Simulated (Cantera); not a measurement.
## Stirred combustor or abatement burner

A perfectly stirred reactor is fed with 2.75 % C2H6, 24.8 % O2, 72.5 % N2, equivalence ratio 0.39, at 6.12 atm; it is adiabatic with a 325 K inlet, and is followed from long to short residence time, starting on the burning branch (τ in s: 0.17, 0.065, 0.025, 0.0097, 0.0038, 0.0015, 0.00056, 0.00022, 8.5e-05, 3.3e-05, 1.3e-05).

Cantera simulation using GRI-Mech 3.0 (53 species, 325 reactions); the numbers are that mechanism's predictions, not measurements.

| τ (s) | T (K) | x C2H6 | x O2 | x CO | x C2H | x CH4 |
|---|---|---|---|---|---|---|
| 0.17 | 1466 | 2.56e-6 | 0.150 | 0.000204 | 3.51e-11 | 1.45e-7 |
| 0.065 | 1463 | 5.39e-6 | 0.150 | 0.000432 | 6.57e-11 | 3.08e-7 |
| 0.025 | 1458 | 1.18e-5 | 0.150 | 0.000952 | 1.09e-10 | 7.28e-7 |
| 0.0097 | 1443 | 2.96e-5 | 0.151 | 0.00236 | 1.44e-10 | 2.19e-6 |
| 0.0038 | 325 | 0.0275 | 0.248 | <1e-12 | <1e-12 | <1e-12 |
| 0.0015 | 325 | 0.0275 | 0.248 | <1e-12 | <1e-12 | <1e-12 |
| 0.00056 | 325 | 0.0275 | 0.248 | <1e-12 | <1e-12 | <1e-12 |
| 0.00022 | 325 | 0.0275 | 0.248 | <1e-12 | <1e-12 | <1e-12 |
| 8.5e-5 | 325 | 0.0275 | 0.248 | <1e-12 | <1e-12 | <1e-12 |
| 3.3e-5 | 325 | 0.0275 | 0.248 | <1e-12 | <1e-12 | <1e-12 |
| 1.3e-5 | 325 | 0.0275 | 0.248 | <1e-12 | <1e-12 | <1e-12 |
x: mole fraction; the columns are a selection and need not sum to one.
